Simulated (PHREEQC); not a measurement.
Part of a PHREEQC output (ion-association model, phreeqc.dat) (species under 1e-09 mol/kgw left out):

```
Initial solution 1.

-----------------------------Solution composition------------------------------

	Elements           Molality       Moles

	Cl                9.200e-05   9.200e-05
	Cu(2)             7.300e-02   7.300e-02
	Li                3.800e-02   3.800e-02
	N(5)              1.460e-01   1.460e-01
	S(6)              1.900e-02   1.900e-02

----------------------------Description of solution----------------------------

                                       pH  =   4.134      Charge balance
                                       pe  =   4.000
    Specific Conductance (µS/cm,  25°C)  = 14323
                        Density (g/cm³)  =   1.00978
                               Volume (L)  =   1.00594
                        Activity of water  =   0.995
                 Ionic strength (mol/kgw)  =   2.372e-01
                       Mass of water (kg)  =   1.000e+00
                 Total alkalinity (eq/kg)  =  -9.200e-05
                       Temperature (°C)  =  25.00
                  Electrical balance (eq)  =  -2.420e-12
 Percent error, 100*(Cat-|An|)/(Cat+|An|)  =  -0.00
                               Iterations  =   9
                                  Total H  = 1.110126e+02
                                  Total O  = 5.602024e+01

----------------------------Distribution of species----------------------------

                                               Log       Log       Log    mole V
   Species          Molality    Activity  Molality  Activity     Gamma  cm³/mol

   H+              9.285e-05   7.345e-05    -4.032    -4.134    -0.102      0.00
   H2O             5.551e+01   9.955e-01     1.744    -0.002     0.000     18.07
Cl            9.200e-05
   Cl-             8.737e-05   6.141e-05    -4.059    -4.212    -0.153     18.49
   CuCl+           4.628e-06   3.265e-06    -5.335    -5.486    -0.151      1.20
Cu(2)         7.300e-02
   Cu+2            6.347e-02   1.975e-02    -1.197    -1.704    -0.507    -25.70
   CuSO4           9.497e-03   1.003e-02    -2.022    -1.999     0.024     13.09
   Cu2(OH)2+2      1.046e-05   3.136e-06    -4.981    -5.504    -0.523     (0)
   CuCl+           4.628e-06   3.265e-06    -5.335    -5.486    -0.151      1.20
   CuOH+           3.794e-06   2.677e-06    -5.421    -5.572    -0.151     (0)
   Cu(OH)2         7.178e-08   7.581e-08    -7.144    -7.120     0.024     (0)
Li            3.800e-02
   Li+             3.758e-02   2.807e-02    -1.425    -1.552    -0.127     -0.99
   LiSO4-          4.187e-04   3.047e-04    -3.378    -3.516    -0.138     (0)
N(5)          1.460e-01
   NO3-            1.460e-01   9.920e-02    -0.836    -1.003    -0.168     29.94
S(6)          1.900e-02
   CuSO4           9.497e-03   1.003e-02    -2.022    -1.999     0.024     13.09
   SO4-2           9.061e-03   2.487e-03    -2.043    -2.604    -0.562     16.23
   LiSO4-          4.187e-04   3.047e-04    -3.378    -3.516    -0.138     (0)
   HSO4-           2.400e-05   1.776e-05    -4.620    -4.751    -0.131     40.69

------------------------------Saturation indices-------------------------------

  Phase               SI** log IAP   log K(298 K,   1 atm)

  H2(g)           -16.32    -19.42   -3.10  H2
  H2O(g)           -1.50     -0.00    1.50  H2O
  O2(g)           -50.66    -53.55   -2.89  O2

**For a gas, SI = log10(fugacity). Fugacity = pressure * phi / 1 atm.
  For ideal gases, phi = 1.
```

Task: What share of the Cl does its main species hold, and what mean charge does dissolved Cl carry?

Result: Cl- holds 95 % of the Cl; over all its species the charge per Cl is -0.90.

This is a speciation only: nothing precipitates in the calculation. Rows of some solids may be left out of the saturation table. The pe isn't typed and stays at its default of 4, so the indices of metals, sulfur and redox gases mean little.
